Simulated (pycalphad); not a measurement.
Computed with pycalphad from the COST 507 light-alloy database (1999), at 1 atm. No gas phase is included, though pure Ti would boil below 3700 K. The data set is of 1999 and partly superseded. Diffusion is slow at the low end, where real alloys seldom reach equilibrium.

Ti-60.23B (at.%): equilibrium cooling sequence

| T (K) | phases above | phases below |
|---|---|---|
| 3425.2 | LIQUID | B2M + LIQUID |
| 2474 ± 1 | B2M + LIQUID | B2M + B4M3 |

Changes were sought between steps of 75 K, so a narrower field can be missed.

Database names, with the compositions (at.%) that they take in these runs: B2M: B 67 Ti 33; B4M3: B 57 Ti 43.
